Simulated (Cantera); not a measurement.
**Equilibrium for fluorocarbon and chlorocarbon gases: CCl4 + H2**

Feed: 1 mol CCl4, a varied amount of H2, at 2423.15 K and 40.5 Torr.

Method: chemical equilibrium by Gibbs-energy minimisation in Cantera with the NASA 1993 tables (ideal gas, pure condensed phases). Candidate condensed phases: C, C6H6, C7H8, C8H18; 91 gas species. The numbers say what is thermodynamically allowed, not how fast it happens.

```csv
n(H2) (mol),log p Cl,log p HCl,log p H2,log p H,log p Cl2,log p C2H2 (acetylene),n C(graphite)
0.37,-1.36,-2.00,-5.08,-4.29,-3.62,-7.19,1.000
0.46,-1.38,-1.91,-4.85,-4.17,-3.67,-6.96,1.000
0.57,-1.42,-1.82,-4.60,-4.05,-3.73,-6.71,1.000
0.71,-1.46,-1.72,-4.32,-3.91,-3.82,-6.43,1.000
0.87,-1.52,-1.64,-4.04,-3.77,-3.93,-6.15,0.999
1.1,-1.61,-1.54,-3.66,-3.58,-4.12,-5.77,0.999
1.3,-1.70,-1.48,-3.35,-3.42,-4.31,-5.46,0.999
1.7,-1.92,-1.40,-2.76,-3.13,-4.74,-4.87,0.997
```
log p: log10 of the partial pressure in bar; n: condensed amount in mol.

From 0.37 mol H2 to 1.7 mol H2 the condensed part is C(graphite). The main C-bearing gas is C2Cl2 at 0.37 mol H2 and C2H2 (acetylene) at 1.7 mol H2.
